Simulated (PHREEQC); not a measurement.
Part of a PHREEQC output (ion-association model, wateq4f.dat) (species under 1e-09 mol/kgw left out):

```
Initial solution 1.

-----------------------------Solution composition------------------------------

	Elements           Molality       Moles

	As(3)             6.100e-03   6.100e-03
	Cl                3.500e-03   3.500e-03
	Na                1.896e-01   1.896e-01
	P                 1.800e-01   1.800e-01

----------------------------Description of solution----------------------------

                                       pH  =   5.318      Charge balance
                                       pe  =   4.000
                        Activity of water  =   0.994
                 Ionic strength (mol/kgw)  =   1.946e-01
                       Mass of water (kg)  =   1.000e+00
                 Total alkalinity (eq/kg)  =   6.100e-03
                       Temperature (°C)  =  25.00
                  Electrical balance (eq)  =  -2.068e-15
 Percent error, 100*(Cat-|An|)/(Cat+|An|)  =  -0.00
                               Iterations  =   9
                                  Total H  = 1.113846e+02
                                  Total O  = 5.624452e+01

----------------------------Distribution of species----------------------------

                                               Log       Log       Log    mole V
   Species          Molality    Activity  Molality  Activity     Gamma  cm³/mol

   H+              6.021e-06   4.809e-06    -5.220    -5.318    -0.098      0.00
   OH-             2.917e-09   2.068e-09    -8.535    -8.684    -0.149     (0)
   H2O             5.551e+01   9.936e-01     1.744    -0.003     0.000     18.07
As(3)         6.100e-03
   H3AsO3          6.099e-03   6.378e-03    -2.215    -2.195     0.019     (0)
   H2AsO3-         1.256e-06   9.389e-07    -5.901    -6.027    -0.126     (0)
   H4AsO3+         2.033e-08   1.520e-08    -7.692    -7.818    -0.126     (0)
Cl            3.500e-03
   Cl-             3.500e-03   2.499e-03    -2.456    -2.602    -0.146     (0)
Na            1.896e-01
   Na+             1.890e-01   1.408e-01    -0.724    -0.851    -0.128     (0)
   NaHPO4-         6.157e-04   4.604e-04    -3.211    -3.337    -0.126     (0)
P             1.800e-01
   H2PO4-          1.737e-01   1.299e-01    -0.760    -0.886    -0.126     (0)
   HPO4-2          5.577e-03   1.677e-03    -2.254    -2.775    -0.522     (0)
   NaHPO4-         6.157e-04   4.604e-04    -3.211    -3.337    -0.126     (0)
   H3PO4           8.795e-05   9.198e-05    -4.056    -4.036     0.019     (0)
   PO4-3           2.348e-09   1.572e-10    -8.629    -9.803    -1.174     (0)

------------------------------Saturation indices-------------------------------

  Phase               SI** log IAP   log K(298 K,   1 atm)

  Arsenolite       -3.00     -4.38   -1.38  As2O3
  As_native       -17.61    -30.14  -12.53  As
  Claudetite       -3.04     -4.38   -1.34  As2O3
  H2(g)           -18.64    -21.79   -3.15  H2
  H2O(g)           -1.51     -0.00    1.51  H2O
  Halite           -5.04     -3.45    1.58  NaCl
  O2(g)           -45.92    -48.81   -2.89  O2

**For a gas, SI = log10(fugacity). Fugacity = pressure * phi / 1 atm.
  For ideal gases, phi = 1.
```

### Question
What share of the P does its main species hold, and what mean charge does dissolved P carry?

### Answer
H2PO4- holds 97 % of the P; over all its species the charge per P is -1.03.

Precipitation was switched off in this run. H3PO4, which wateq4f.dat lacks, is added to it with the constant of phreeqc.dat. Rows of some solids may be left out of the saturation table. The pe isn't typed and stays at its default of 4, so the indices of metals, sulfur and redox gases mean little.
